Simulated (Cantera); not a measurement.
A perfectly stirred reactor is fed with 3.25 % C₂H₄, 20.3 % O₂, 76.4 % N₂, at 760 Torr; it is adiabatic with a 348 K inlet, and is followed from long to short residence time, starting on the burning branch (τ in s: 0.037, 0.018, 0.0089, 0.0044, 0.0021, 0.001, 0.00051, 0.00025, 0.00012, 6e-05, 2.9e-05).

Cantera simulation using GRI-Mech 3.0 (53 species, 325 reactions); the numbers are that mechanism's predictions, not measurements. GRI-Mech 3.0 was tuned for natural gas; its chemistry of ethylene as a main component is partial and can be far from experiment.

x: mole fraction; the columns are a selection and need not sum to one.

```
τ (s)    T (K)    x C₂H₄   x O₂     x NO      x CH₂O    x CH₂      x CO
-------  -----  --------  -----  -------  ----------  -------  --------
0.037     1585   1.51e-5  0.106  5.73e-6  (withheld)  2.11e-8  0.000855
0.018     1578   2.22e-5  0.106  4.65e-6  (withheld)  4.34e-8   0.00138
0.0089    1568   3.26e-5  0.106  3.80e-6  (withheld)  8.75e-8   0.00219
0.0044    1552   4.87e-5  0.107  3.22e-6  (withheld)  1.75e-7   0.00349
0.0021    1527   7.72e-5  0.108  2.80e-6  (withheld)  3.61e-7   0.00571
0.0010    1488  0.000134  0.109  2.32e-6  (withheld)  7.37e-7   0.00943
0.00051   1431  0.000263  0.113  1.52e-6  (withheld)  1.41e-6    0.0152
0.00025    348    0.0325  0.203   <1e-12      <1e-12   <1e-12    <1e-12
0.00012    348    0.0325  0.203   <1e-12      <1e-12   <1e-12    <1e-12
6.0e-5     348    0.0325  0.203   <1e-12      <1e-12   <1e-12    <1e-12
2.9e-5     348    0.0325  0.203   <1e-12      <1e-12   <1e-12    <1e-12
```

Question: What belongs in the gaps?

Answer: 
- 0.037, x CH₂O: 1.31e-6
- 0.018, x CH₂O: 2.18e-6
- 0.0089, x CH₂O: 3.61e-6
- 0.0044, x CH₂O: 6.02e-6
- 0.0021, x CH₂O: 1.05e-5
- 0.0010, x CH₂O: 1.91e-5
- 0.00051, x CH₂O: 3.69e-5
